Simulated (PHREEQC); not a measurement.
A made-up water analysis in mg/kgw, 25 °C, pH 6.9:

```json
[
 {"constituent": "Na", "mg/kgw": "12400"},
 {"constituent": "K", "mg/kgw": "45.4"},
 {"constituent": "Ca", "mg/kgw": "197"},
 {"constituent": "Mg", "mg/kgw": "898"},
 {"constituent": "Cl", "mg/kgw": "21500"},
 {"constituent": "S(6) as SO4", "mg/kgw": "461"},
 {"constituent": "Alkalinity as HCO3", "mg/kgw": "373"},
 {"constituent": "B", "mg/kgw": "3.38"},
 {"constituent": "Ba", "mg/kgw": "2.75"},
 {"constituent": "Li", "mg/kgw": "5.81"},
 {"constituent": "Si as SiO2", "mg/kgw": "4.24"}
]
```

Valence states are taken as typed.

Equilibrium calculation in PHREEQC: ion-association model, phreeqc.dat.

Precipitation was switched off in this run.

What activity of water, charge-balance error does the model give?

activity of water 0.980; charge-balance error 0.2 %.

In which forms is S present?

SO4-2 52 %, NaSO4- 27 %, MgSO4 19 %, CaSO4 1.7 % of the S.

Saturation is exceeded, for instance for Barite; the values hold only as long as no solid forms.
